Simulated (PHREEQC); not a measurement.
PHREEQC input (ion-association model, wateq4f.dat):

```
SOLUTION_SPECIES
  PO4-3 + 3H+ = H3PO4  # constants of phreeqc.dat
    -log_k 21.721
    -delta_h -10.1 kJ
SOLUTION 1
  temp 20
  units mol/kgw
  pH 7 charge
  Cl 0.01045
  Ca 0.0052
  P 0.189
  Na 0.37805
END
```

Output (species under 1e-08 mol/kgw left out):

```
Initial solution 1.

-----------------------------Solution composition------------------------------

	Elements           Molality       Moles

	Ca                5.200e-03   5.200e-03
	Cl                1.045e-02   1.045e-02
	Na                3.781e-01   3.781e-01
	P                 1.890e-01   1.890e-01

----------------------------Description of solution----------------------------

                                       pH  =   8.501      Charge balance
                                       pe  =   4.000
                        Activity of water  =   0.991
                 Ionic strength (mol/kgw)  =   5.137e-01
                       Mass of water (kg)  =   1.000e+00
                 Total alkalinity (eq/kg)  =   1.890e-01
                       Temperature (°C)  =  20.00
                  Electrical balance (eq)  =   9.382e-16
 Percent error, 100*(Cat-|An|)/(Cat+|An|)  =   0.00
                               Iterations  =  11
                                  Total H  = 1.112014e+02
                                  Total O  = 5.626222e+01

----------------------------Distribution of species----------------------------

                                               Log       Log       Log    mole V
   Species          Molality    Activity  Molality  Activity     Gamma  cm³/mol

   OH-             3.366e-06   2.129e-06    -5.473    -5.672    -0.199     (0)
   H2O             5.551e+01   9.906e-01     1.744    -0.004     0.000     18.05
Ca            5.200e-03
   CaPO4-          2.434e-03   1.684e-03    -2.614    -2.774    -0.160     (0)
   CaHPO4          2.199e-03   2.475e-03    -2.658    -2.606     0.051     (0)
   Ca+2            5.587e-04   1.463e-04    -3.253    -3.835    -0.582     (0)
   CaH2PO4+        8.710e-06   6.028e-06    -5.060    -5.220    -0.160     (0)
   CaOH+           1.076e-08   7.612e-09    -7.968    -8.118    -0.150     (0)
Cl            1.045e-02
   Cl-             1.045e-02   6.728e-03    -1.981    -2.172    -0.191     (0)
Na            3.781e-01
   Na+             3.540e-01   2.516e-01    -0.451    -0.599    -0.148     (0)
   NaHPO4-         2.405e-02   1.665e-02    -1.619    -1.779    -0.160     (0)
P             1.890e-01
   HPO4-2          1.576e-01   3.394e-02    -0.802    -1.469    -0.667     (0)
   NaHPO4-         2.405e-02   1.665e-02    -1.619    -1.779    -0.160     (0)
   H2PO4-          2.567e-03   1.777e-03    -2.591    -2.750    -0.160     (0)
   CaPO4-          2.434e-03   1.684e-03    -2.614    -2.774    -0.160     (0)
   CaHPO4          2.199e-03   2.475e-03    -2.658    -2.606     0.051     (0)
   PO4-3           1.385e-04   4.376e-06    -3.859    -5.359    -1.500     (0)
   CaH2PO4+        8.710e-06   6.028e-06    -5.060    -5.220    -0.160     (0)

------------------------------Saturation indices-------------------------------

  Phase               SI** log IAP   log K(293 K,   1 atm)

  H2(g)           -25.00    -28.13   -3.13  H2
  H2O(g)           -1.65     -0.00    1.64  H2O
  Halite           -4.34     -2.77    1.57  NaCl
  Hydroxyapatite   13.38     10.42   -2.97  Ca5(PO4)3OH
  O2(g)           -34.92    -37.77   -2.85  O2
  Portlandite     -10.03     13.16   23.19  Ca(OH)2

**For a gas, SI = log10(fugacity). Fugacity = pressure * phi / 1 atm.
  For ideal gases, phi = 1.
```

This is a speciation only: nothing precipitates in the calculation. Saturation is exceeded, for instance for Hydroxyapatite; the values hold only as long as no solid forms. Species that the database lacks are ignored. H3PO4, which wateq4f.dat lacks, is added to it with the constant of phreeqc.dat. Rows of some solids may be left out of the saturation table. The pe isn't typed and stays at its default of 4, so the indices of metals, sulfur and redox gases mean little.
